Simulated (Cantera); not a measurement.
Cantera run:

```python
import numpy as np
import cantera as ct

gas_names = """
    SF4 SF6 Ca
""".split()
cond_names = """
    CaF2(a) CaF2(b) CaF2(L) S(cr1) S(cr2) S(L) CaS(s) Ca(a) Ca(b) Ca(L)
""".split()


# ... load() reads the species with a 1 bar reference pressure and builds the phases ...
species = {s.name: s for s in load("nasa_gas.yaml", gas_names) + load("nasa_condensed.yaml", cond_names)}
# Each term lists the table entries of one substance; the one whose range holds T is used.
reactions = {
    '2 CaF2 + 3 S = SF4(g) + 2 CaS':
        [(-2, ['CaF2(a)', 'CaF2(b)', 'CaF2(L)']), (-3, ['S(cr1)', 'S(cr2)', 'S(L)']), (1, ['SF4']), (2, ['CaS(s)'])],
    'CaS + 3 CaF2 = 4 Ca + SF6(g)':
        [(-1, ['CaS(s)']), (-3, ['CaF2(a)', 'CaF2(b)', 'CaF2(L)']), (4, ['Ca(a)', 'Ca(b)', 'Ca(L)']), (1, ['SF6'])],
    '3 SF4(g) + Ca(g) = CaS + 2 SF6(g)':
        [(-3, ['SF4']), (-1, ['Ca']), (1, ['CaS(s)']), (2, ['SF6'])],
}


def pick(names, T):
    return next(species[n] for n in names if species[n].thermo.min_temp <= T <= species[n].thermo.max_temp)


results = []
for label, terms in reactions.items():
    print(label)
    print("     T/K   dH/kJ  dS/(J/K)   dG/kJ   log10 K")
    for T in [300, 525, 575, 625, 675, 725, 775, 825, 875]:
        used = [(nu, pick(names, T)) for nu, names in terms]
        dH = sum(nu * s.thermo.h(T) for nu, s in used) / 1e6
        dS = sum(nu * s.thermo.s(T) for nu, s in used) / 1e3
        dG = dH - T * dS / 1e3
        logK = -dG * 1e6 / (ct.gas_constant * T * np.log(10))
        results.append((label, T, dH, dS, dG, logK, [s.name for _, s in used]))
        print(f"{T:8g} {dH:8.1f} {dS:8.1f} {dG:8.1f} {logK:8.2f}")
```

Output:

```
2 CaF2 + 3 S = SF4(g) + 2 CaS
     T/K   dH/kJ  dS/(J/K)   dG/kJ   log10 K
     300    742.1    179.3    688.3  -119.85
     525    722.1    130.5    653.6   -65.03
     575    718.4    123.8    647.2   -58.79
     625    715.3    118.6    641.2   -53.59
     675    712.6    114.4    635.4   -49.17
     725    710.1    110.9    629.7   -45.37
     775    707.7    107.7    624.3   -42.07
     825    705.0    104.3    619.0   -39.19
     875    702.0    100.8    613.8   -36.64
CaS + 3 CaF2 = 4 Ca + SF6(g)
     T/K   dH/kJ  dS/(J/K)   dG/kJ   log10 K
     300   2930.3    199.1   2870.6  -499.81
     525   2920.2    173.2   2829.2  -281.49
     575   2918.6    170.3   2820.6  -256.23
     625   2917.1    167.9   2812.2  -235.02
     675   2915.9    166.0   2803.8  -216.97
     725   2918.3    169.4   2795.5  -201.41
     775   2916.5    167.0   2787.1  -187.85
     825   2914.6    164.5   2778.8  -175.94
     875   2912.5    162.1   2770.7  -165.40
3 SF4(g) + Ca(g) = CaS + 2 SF6(g)
     T/K   dH/kJ  dS/(J/K)   dG/kJ   log10 K
     300   -802.5   -414.2   -678.2   118.09
     525   -802.7   -415.3   -584.7    58.17
     575   -802.3   -414.5   -564.0    51.23
     625   -801.7   -413.6   -543.3    45.40
     675   -801.1   -412.6   -522.6    40.44
     725   -800.4   -411.6   -502.0    36.17
     775   -799.6   -410.5   -481.4    32.45
     825   -798.8   -409.5   -460.9    29.18
     875   -797.9   -408.4   -440.5    26.30
```

Standard-state values (1 bar) from the NASA 1993 polynomials, evaluated with Cantera. Condensed species are held in their standard states even where they would react or evaporate.
